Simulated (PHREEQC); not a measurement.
Synthetic water in mg/kgw, 75 °C, pH 5.74, pe 1.1: Na 0.359; K 0.193; Ca 0.534; Mg 0.747; Cl 1.34; S(6) as SO4 2.98; Alkalinity as HCO3 0.565; Br 0.0356; B 0.000162; Fe(2) 0.0286; Ba 0.00941; Sr 0.00699.

Valence states are taken as typed.

Computed with PHREEQC (ion-association model, phreeqc.dat).

Each row changes one thing in this solution. Precipitation was switched off in this run.

| case | CO2 (mol/kgw) | HCO3- (mol/kgw) | MgSO4 (mol/kgw) | CaSO4 (mol/kgw) | HSO4- (mol/kgw) | MgHCO3+ (mol/kgw) | SI of Barite (BaSO4) | SI of Siderite (FeCO3) |
|---|---|---|---|---|---|---|---|---|
| as made | 4.13e-5 | 1.10e-5 | 5.63e-7 | 8.58e-8 | 1.81e-8 | 5.57e-9 | -2.23 | -4.53 |
| pH from 5.74 to 5.5 at the same alkalinity | 8.11e-5 | 1.24e-5 | 5.62e-7 | 8.57e-8 | 3.15e-8 | 6.29e-9 | -2.23 | -4.71 |
| B from 0.000162 to 0.000486 mg/kgw | 4.13e-5 | 1.10e-5 | 5.63e-7 | 8.58e-8 | 1.81e-8 | 5.57e-9 | -2.23 | -4.53 |
| pH from 5.74 to 6.74 at the same alkalinity | 3.09e-6 | 8.24e-6 | 5.63e-7 | 8.59e-8 | 1.81e-9 | 4.17e-9 | -2.23 | -3.67 |
| all concentrations times 2 at the same typed pH | 7.55e-5 | 2.03e-5 | 2.06e-6 | 3.18e-7 | 3.49e-8 | 1.96e-8 | -1.66 | -3.98 |

Away from 25 °C the constants follow the database's enthalpies or fits; those with neither stay at their 25 °C values.
